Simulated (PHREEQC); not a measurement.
PHREEQC input (ion-association model, phreeqc.dat):

```
SOLUTION 1
  temp 25
  units mol/kgw
  pH 7 charge
  F 0.0751
  N(-3) 0.037
  S(6) 0.11
  C(4) 1 CO2(g) -3.4
END
```

Output (species under 1e-08 mol/kgw left out):

```
Initial solution 1.

-----------------------------Solution composition------------------------------

	Elements           Molality       Moles

	C(4)              1.306e-05   1.306e-05  Equilibrium with CO2(g)
	F                 7.510e-02   7.510e-02
	N(-3)             3.700e-02   3.700e-02
	S(6)              1.100e-01   1.100e-01

----------------------------Description of solution----------------------------

                                       pH  =   1.086      Charge balance
                                       pe  =   4.000
    Specific Conductance (µS/cm,  25°C)  = 36546
                        Density (g/cm³)  =   1.00452
                               Volume (L)  =   1.00836
                        Activity of water  =   0.995
                 Ionic strength (mol/kgw)  =   1.603e-01
                       Mass of water (kg)  =   1.000e+00
                 Total alkalinity (eq/kg)  =  -2.581e-01
                       Total CO2 (mol/kg)  =   1.306e-05
                       Temperature (°C)  =  25.00
                  Electrical balance (eq)  =  -5.296e-14
 Percent error, 100*(Cat-|An|)/(Cat+|An|)  =  -0.00
                               Iterations  =  16
                                  Total H  = 1.114185e+02
                                  Total O  = 5.594624e+01

----------------------------Distribution of species----------------------------

                                               Log       Log       Log    mole V
   Species          Molality    Activity  Molality  Activity     Gamma  cm³/mol

   H+              1.018e-01   8.212e-02    -0.992    -1.086    -0.094      0.00
   H2O             5.551e+01   9.946e-01     1.744    -0.002     0.000     18.07
C(4)          1.306e-05
   CO2             1.306e-05   1.355e-05    -4.884    -4.868     0.016     34.43
F             7.510e-02
   HF              7.376e-02   7.653e-02    -1.132    -1.116     0.016     12.50
   F-              8.575e-04   6.214e-04    -3.067    -3.207    -0.140     -0.97
   HF2-            2.413e-04   1.825e-04    -3.617    -3.739    -0.121     22.41
N(-3)         3.700e-02
   NH4+            3.385e-02   2.376e-02    -1.470    -1.624    -0.154     18.22
   NH4SO4-         3.153e-03   2.385e-03    -2.501    -2.622    -0.121     38.35
S(6)          1.100e-01
   HSO4-           8.225e-02   6.221e-02    -1.085    -1.206    -0.121     40.61
   SO4-2           2.459e-02   7.792e-03    -1.609    -2.108    -0.499     15.90
   NH4SO4-         3.153e-03   2.385e-03    -2.501    -2.622    -0.121     38.35

------------------------------Saturation indices-------------------------------

  Phase               SI** log IAP   log K(298 K,   1 atm)

  CO2(g)           -3.40     -4.87   -1.47  CO2	 Pressure   0.0 atm, phi 1.000
  H2(g)           -10.22    -13.32   -3.10  H2
  H2O(g)           -1.51     -0.00    1.50  H2O
  NH3(g)          -11.58     -9.78    1.80  NH3
  O2(g)           -62.85    -65.74   -2.89  O2

**For a gas, SI = log10(fugacity). Fugacity = pressure * phi / 1 atm.
  For ideal gases, phi = 1.
```

No solid was allowed to form. Rows of some solids may be left out of the saturation table. The pe isn't typed and stays at its default of 4, so the indices of metals, sulfur and redox gases mean little.
